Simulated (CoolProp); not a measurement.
A simple Rankine cycle with isopentane: condensing at 320.15 K, boiler at 2.83 MPa, turbine inlet 463.8 K, turbine efficiency 0.6, pump efficiency 0.6, no recuperator. Each further row changes one setting.

Computed with CoolProp (reference Helmholtz-energy equation of state, Lemmon 2006). It is a short technical equation, of lower accuracy than the large ones.

| case | thermal efficiency (%) | net work (kJ/kg) | heat in (kJ/kg) | turbine exit temperature (K) | volume ratio over the turbine |
|---|---|---|---|---|---|
| as stated | 10.7 | 59.3 | 553 | 403.6 | 20.6 |
| turbine inlet 483.8 K | 10.6 | 65.6 | 616 | 429.0 | 18.6 |
| condensing temperature 312.15 K | … | 65.6 | 572 | 400.2 | 26.3 |
| boiler pressure 1.98 MPa | 9.9 | 57.8 | … | 419.4 | 12.1 |
| turbine efficiency 0.5 | 8.7 | 48.2 | 553 | 408.7 | … |

Q: Complete the blanks.

A: 
- condensing temperature 312.15 K, thermal efficiency (%): 11.5
- boiler pressure 1.98 MPa, heat in (kJ/kg): 587
- turbine efficiency 0.5, volume ratio over the turbine: 20.9
